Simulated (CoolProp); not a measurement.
A single-stage vapour-compression cycle with R1123: evaporating at 251.15 K (dew point), condensing at 304.15 K (bubble point), superheat 5 K, subcooling 0 K, compressor efficiency 0.65, no pressure losses. Each further row changes one setting.

The numbers come from the reference Helmholtz-energy equation of state, Akasaka 2020 in CoolProp.

| case | cooling COP | pressure ratio | discharge temperature (K) | refrigerating effect (kJ/kg) | volumetric capacity (kJ/m³) |
|---|---|---|---|---|---|
| as stated | 2.07 | 4.58 | 340.7 | 117 | 2710 |
| evaporating temperature 256.15 K | 2.39 | ? | 336.9 | ? | ? |
| condensing temperature 299.15 K | 2.42 | 4.06 | 333.5 | 126 | ? |
| subcooling 5 K | 2.23 | 4.58 | 340.7 | 126 | ? |
| superheat 15 K | 2.09 | 4.58 | ? | 126 | 2760 |
| compressor efficiency 0.55 | 1.75 | 4.58 | ? | 117 | 2710 |

Question: What belongs in the gaps?

Answer: 
- evaporating temperature 256.15 K, pressure ratio: 3.85
- evaporating temperature 256.15 K, refrigerating effect (kJ/kg): 120
- evaporating temperature 256.15 K, volumetric capacity (kJ/m³): 3270
- condensing temperature 299.15 K, volumetric capacity (kJ/m³): 2910
- subcooling 5 K, volumetric capacity (kJ/m³): 2920
- superheat 15 K, discharge temperature (K): 351.6
- compressor efficiency 0.55, discharge temperature (K): 349.9
